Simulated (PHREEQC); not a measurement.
Part of a PHREEQC output (ion-association model, phreeqc.dat) (species under 1e-09 mol/kgw left out):

```
Initial solution 1.

-----------------------------Solution composition------------------------------

	Elements           Molality       Moles

	Cl                2.100e-02   2.100e-02
	S(6)              3.600e-02   3.600e-02
	Zn                3.600e-02   3.600e-02

----------------------------Description of solution----------------------------

                                       pH  =   1.955      Charge balance
                                       pe  =   4.000
    Specific Conductance (µS/cm,  25°C)  = 8908
                        Density (g/cm³)  =   1.00304
                               Volume (L)  =   1.00352
                        Activity of water  =   0.998
                 Ionic strength (mol/kgw)  =   9.948e-02
                       Mass of water (kg)  =   1.000e+00
                 Total alkalinity (eq/kg)  =  -2.100e-02
                       Temperature (°C)  =  25.00
                  Electrical balance (eq)  =   2.307e-16
 Percent error, 100*(Cat-|An|)/(Cat+|An|)  =   0.00
                               Iterations  =  10
                                  Total H  = 1.110334e+02
                                  Total O  = 5.565022e+01

----------------------------Distribution of species----------------------------

                                               Log       Log       Log    mole V
   Species          Molality    Activity  Molality  Activity     Gamma  cm³/mol

   H+              1.342e-02   1.108e-02    -1.872    -1.955    -0.083      0.00
   H2O             5.551e+01   9.984e-01     1.744    -0.001     0.000     18.07
Cl            2.100e-02
   Cl-             2.051e-02   1.573e-02    -1.688    -1.803    -0.115     18.34
   ZnCl+           4.802e-04   3.696e-04    -3.319    -3.432    -0.114    -14.07
   ZnCl2           5.949e-06   6.087e-06    -5.226    -5.216     0.010    102.03
   ZnCl3-          1.396e-07   1.074e-07    -6.855    -6.969    -0.114     16.48
   ZnCl4-2         2.247e-09   8.469e-10    -8.648    -9.072    -0.424    146.55
S(6)          3.600e-02
   SO4-2           1.473e-02   5.499e-03    -1.832    -2.260    -0.428     15.58
   ZnSO4           1.100e-02   1.125e-02    -1.959    -1.949     0.010     21.71
   HSO4-           7.579e-03   5.923e-03    -2.120    -2.227    -0.107     40.54
   Zn(SO4)2-2      1.348e-03   5.029e-04    -2.870    -3.299    -0.428    -11.33
Zn            3.600e-02
   Zn+2            2.317e-02   8.730e-03    -1.635    -2.059    -0.424    -24.68
   ZnSO4           1.100e-02   1.125e-02    -1.959    -1.949     0.010     21.71
   Zn(SO4)2-2      1.348e-03   5.029e-04    -2.870    -3.299    -0.428    -11.33
   ZnCl+           4.802e-04   3.696e-04    -3.319    -3.432    -0.114    -14.07
   ZnCl2           5.949e-06   6.087e-06    -5.226    -5.216     0.010    102.03
   ZnCl3-          1.396e-07   1.074e-07    -6.855    -6.969    -0.114     16.48
   ZnCl4-2         2.247e-09   8.469e-10    -8.648    -9.072    -0.424    146.55
   ZnOH+           1.104e-09   8.626e-10    -8.957    -9.064    -0.107     (0)

------------------------------Saturation indices-------------------------------

  Phase               SI** log IAP   log K(298 K,   1 atm)

  H2(g)           -11.96    -15.06   -3.10  H2
  H2O(g)           -1.50     -0.00    1.50  H2O
  O2(g)           -59.37    -62.26   -2.89  O2
  Zn(OH)2(e)       -9.65      1.85   11.50  Zn(OH)2

**For a gas, SI = log10(fugacity). Fugacity = pressure * phi / 1 atm.
  For ideal gases, phi = 1.
```

Problem. What share of the Cl does its main species hold, and what mean charge does dissolved Cl carry?

Solution. Cl- holds 98 % of the Cl; over all its species the charge per Cl is -0.95.

This is a speciation only: nothing precipitates in the calculation. Rows of some solids may be left out of the saturation table. The pe isn't typed and stays at its default of 4, so the indices of metals, sulfur and redox gases mean little. The printed conductance leaves out ions that have no diffusion coefficient in the database.
